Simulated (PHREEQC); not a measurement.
PHREEQC input (Pitzer model, pitzer.dat):

```
SOLUTION 1
  temp 20
  units mol/kgw
  pH 7 charge
  Li 0.29
END
```

Output (species under 1e-08 mol/kgw left out):

```
Initial solution 1.

-----------------------------Solution composition------------------------------

	Elements           Molality       Moles

	Li                2.900e-01   2.900e-01

----------------------------Description of solution----------------------------

                                       pH  =  13.427      Charge balance
                                       pe  =   4.000
    Specific Conductance (µS/cm,  20°C)  = 46424
                        Density (g/cm³)  =   1.00641
                               Volume (L)  =   1.00053
                        Activity of water  =   0.991
                 Ionic strength (mol/kgw)  =   2.900e-01
                       Mass of water (kg)  =   1.000e+00
                 Total alkalinity (eq/kg)  =   2.900e-01
                       Temperature (°C)  =  20.00
                  Electrical balance (eq)  =   3.404e-13
 Percent error, 100*(Cat-|An|)/(Cat+|An|)  =   0.00
                               Iterations  =  15
                         Gamma iterations  =   3
                      Osmotic coefficient  =   0.89120
                         Density of water  =   0.99820
                                  Total H  = 1.113024e+02
                                  Total O  = 5.579622e+01

----------------------------Distribution of species----------------------------

                                                    MacInnes  MacInnes
                                MacInnes       Log       Log       Log    mole V
   Species          Molality    Activity  Molality  Activity     Gamma  cm³/mol

   OH-             2.900e-01   1.812e-01    -0.538    -0.742    -0.204     -3.56
   H2O             5.551e+01   9.907e-01     1.744    -0.004     0.000     18.05
Li            2.900e-01
   Li+             2.900e-01   2.058e-01    -0.538    -0.686    -0.149     -0.82

------------------------------Saturation indices-------------------------------

  Phase               SI** log IAP   log K(293 K,   1 atm)

  H2O(g)           -1.64     -0.00    1.63  H2O

**For a gas, SI = log10(fugacity). Fugacity = pressure * phi / 1 atm.
  For ideal gases, phi = 1.
```

Precipitation was switched off in this run. Rows of some solids may be left out of the saturation table. The pe isn't typed and stays at its default of 4, so the indices of metals, sulfur and redox gases mean little.
